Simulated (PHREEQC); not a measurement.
PHREEQC input (Pitzer model, pitzer.dat):

```
SOLUTION 1
  temp 56
  units mol/kgw
  pH 7 charge
  S(6) 1.622
  Na 3.2
  K 0.044
END
```

Output:

```
Initial solution 1.

-----------------------------Solution composition------------------------------

	Elements           Molality       Moles

	K                 4.400e-02   4.400e-02
	Na                3.200e+00   3.200e+00
	S(6)              1.622e+00   1.622e+00

----------------------------Description of solution----------------------------

                                       pH  =   7.155      Charge balance
                                       pe  =   4.000
    Specific Conductance (µS/cm,  56°C)  = 159156
                        Density (g/cm³)  =   1.15944
                               Volume (L)  =   1.06180
                        Activity of water  =   0.944
                 Ionic strength (mol/kgw)  =   4.866e+00
                       Mass of water (kg)  =   1.000e+00
                 Total alkalinity (eq/kg)  =   7.092e-14
                       Temperature (°C)  =  56.00
                  Electrical balance (eq)  =   5.252e-09
 Percent error, 100*(Cat-|An|)/(Cat+|An|)  =   0.00
                               Iterations  =  11
                         Gamma iterations  =   4
                      Osmotic coefficient  =   0.65946
                         Density of water  =   0.98520
                                  Total H  = 1.110124e+02
                                  Total O  = 6.199422e+01

----------------------------Distribution of species----------------------------

                                                    MacInnes  MacInnes
                                MacInnes       Log       Log       Log    mole V
   Species          Molality    Activity  Molality  Activity     Gamma  cm³/mol

   OH-             1.900e-06   1.044e-06    -5.721    -5.981    -0.260      4.18
   H+              1.701e-07   7.005e-08    -6.769    -7.155    -0.385      0.00
   H2O             5.551e+01   9.438e-01     1.744    -0.025     0.000     18.29
K             4.400e-02
   K+              4.400e-02   1.617e-02    -1.357    -1.791    -0.435     11.84
Na            3.200e+00
   Na+             3.200e+00   1.407e+00     0.505     0.148    -0.357      1.46
S(6)          1.622e+00
   SO4-2           1.622e+00   4.385e-02     0.210    -1.358    -1.568     25.65
   HSO4-           1.730e-06   7.225e-07    -5.762    -6.141    -0.379     43.36

------------------------------Saturation indices-------------------------------

  Phase               SI** log IAP   log K(329 K,   1 atm)

  Arcanite         -3.35     -4.94   -1.59  K2SO4
  Glaserite        -4.55     -7.94   -3.39  NaK3(SO4)2
  H2O(g)           -0.81     -0.03    0.79  H2O
  Mirabilite       -1.10     -1.31   -0.21  Na2SO4:10H2O
  Misenite        -55.96    -66.76  -10.81  K8H6(SO4)7
  Thenardite       -0.61     -1.06   -0.45  Na2SO4

**For a gas, SI = log10(fugacity). Fugacity = pressure * phi / 1 atm.
  For ideal gases, phi = 1.
```

No solid was allowed to form. Away from 25 °C the constants follow the database's enthalpies or fits; those with neither stay at their 25 °C values. Rows of some solids may be left out of the saturation table. The pe isn't typed and stays at its default of 4, so the indices of metals, sulfur and redox gases mean little. Solids whose constants lack an enthalpy keep their 25 °C log K in the table.
